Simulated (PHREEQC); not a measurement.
PHREEQC input (ion-association model, wateq4f.dat):

```
SOLUTION 1
  temp 20
  units mol/kgw
  pH 7 charge
  Cl 0.455
  Zn 0.15
  B 0.12
END
```

Output (species under 1e-12 mol/kgw left out):

```
Initial solution 1.

-----------------------------Solution composition------------------------------

	Elements           Molality       Moles

	B                 1.200e-01   1.200e-01
	Cl                4.550e-01   4.550e-01
	Zn                1.500e-01   1.500e-01

----------------------------Description of solution----------------------------

                                       pH  =   0.927      Charge balance
                                       pe  =   4.000
                        Activity of water  =   0.986
                 Ionic strength (mol/kgw)  =   5.344e-01
                       Mass of water (kg)  =   1.000e+00
                 Total alkalinity (eq/kg)  =  -1.550e-01
                       Temperature (°C)  =  20.00
                  Electrical balance (eq)  =  -9.744e-15
 Percent error, 100*(Cat-|An|)/(Cat+|An|)  =  -0.00
                               Iterations  =   8
                                  Total H  = 1.115274e+02
                                  Total O  = 5.586622e+01

----------------------------Distribution of species----------------------------

                                               Log       Log       Log    mole V
   Species          Molality    Activity  Molality  Activity     Gamma  cm³/mol

   H+              1.550e-01   1.184e-01    -0.810    -0.927    -0.117      0.00
   H2O             5.551e+01   9.858e-01     1.744    -0.006     0.000     18.05
B             1.200e-01
   H3BO3           1.200e-01   1.357e-01    -0.921    -0.867     0.053     (0)
   H2BO3-          1.024e-09   6.014e-10    -8.990    -9.221    -0.231     (0)
Cl            4.550e-01
   Cl-             4.124e-01   2.644e-01    -0.385    -0.578    -0.193     (0)
   ZnCl+           2.557e-02   1.655e-02    -1.592    -1.781    -0.189     (0)
   ZnCl2           3.970e-03   4.490e-03    -2.401    -2.348     0.053     (0)
   ZnCl3-          1.995e-03   1.292e-03    -2.700    -2.889    -0.189     (0)
   ZnCl4-2         7.742e-04   1.644e-04    -3.111    -3.784    -0.673     (0)
   ZnOHCl          1.877e-09   2.122e-09    -8.727    -8.673     0.053     (0)
Zn            1.500e-01
   Zn+2            1.177e-01   2.911e-02    -0.929    -1.536    -0.607     (0)
   ZnCl+           2.557e-02   1.655e-02    -1.592    -1.781    -0.189     (0)
   ZnCl2           3.970e-03   4.490e-03    -2.401    -2.348     0.053     (0)
   ZnCl3-          1.995e-03   1.292e-03    -2.700    -2.889    -0.189     (0)
   ZnCl4-2         7.742e-04   1.644e-04    -3.111    -3.784    -0.673     (0)
   ZnOHCl          1.877e-09   2.122e-09    -8.727    -8.673     0.053     (0)
   ZnOH+           2.452e-10   1.807e-10    -9.610    -9.743    -0.133     (0)

------------------------------Saturation indices-------------------------------

  Phase               SI** log IAP   log K(293 K,   1 atm)

  H2(g)            -9.85    -12.98   -3.13  H2
  H2O(g)           -1.65     -0.01    1.64  H2O
  O2(g)           -65.22    -68.07   -2.85  O2
  Zincite(c)      -11.10      0.31   11.41  ZnO
  Zn(OH)2-a       -12.14      0.31   12.45  Zn(OH)2
  Zn(OH)2-b       -11.44      0.31   11.75  Zn(OH)2
  Zn(OH)2-c       -11.89      0.31   12.20  Zn(OH)2
  Zn(OH)2-e       -11.19      0.31   11.50  Zn(OH)2
  Zn(OH)2-g       -11.40      0.31   11.71  Zn(OH)2
  Zn2(OH)3Cl      -16.09     -0.89   15.20  Zn2(OH)3Cl
  Zn5(OH)8Cl2     -39.97     -1.47   38.50  Zn5(OH)8Cl2
  ZnCl2            -9.94     -2.69    7.25  ZnCl2
  ZnMetal         -35.75     -9.54   26.22  Zn
  ZnO(a)          -11.00      0.31   11.31  ZnO

**For a gas, SI = log10(fugacity). Fugacity = pressure * phi / 1 atm.
  For ideal gases, phi = 1.
```

No solid was allowed to form. Rows of some solids may be left out of the saturation table. The pe isn't typed and stays at its default of 4, so the indices of metals, sulfur and redox gases mean little.
